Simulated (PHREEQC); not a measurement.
A solution holds 0.0045 mol/kgw LiBr, 0.0015 mol/kgw AlCl3 and 0.0013 mol/kgw MgCl2, at 25 °C. Closed to the air; pH follows from the charge balance.

Equilibrium calculation in PHREEQC: ion-association model, phreeqc.dat.

Question: Give the saturation index SI = log(IAP/K) of Al(OH)3(a) (Al(OH)3), Gibbsite (Al(OH)3), before anything precipitates. Which could form?

Answer: Al(OH)3(a) -1.98; Gibbsite +0.71. Supersaturated: Gibbsite. (pH 4.04.)
